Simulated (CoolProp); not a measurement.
The fluid at 487.88 K and 18.8 MPa (liquid) is heated at constant pressure to 515.4 K. The same conditions are run with several fluids, on thermodynamics alone (safety and materials aside).

The numbers come from the reference Helmholtz-energy equation of state of each fluid (dimethyl carbonate: Zhou 2011; propylene glycol: Eisenbach 2021; acetone: Lemmon 2006; o-xylene: Zhou 2012; methanol: de Reuck 1993) in CoolProp.

| fluid | heat (kJ/kg) | final phase | final density (kg/m³) |
|---|---|---|---|
| dimethyl carbonate | 62.0 | liquid | (withheld) |
| propylene glycol | 97.0 | liquid | (withheld) |
| acetone | (withheld) | supercritical | (withheld) |
| o-xylene | (withheld) | liquid | (withheld) |
| methanol | (withheld) | supercritical | (withheld) |

Question: Some entries are withheld; supply them.

Answer: 
- dimethyl carbonate, final density (kg/m³): 789
- propylene glycol, final density (kg/m³): 859
- acetone, heat (kJ/kg): 74.8
- acetone, final density (kg/m³): 548
- o-xylene, heat (kJ/kg): 66.3
- o-xylene, final density (kg/m³): 711
- methanol, heat (kJ/kg): 134
- methanol, final density (kg/m³): 530
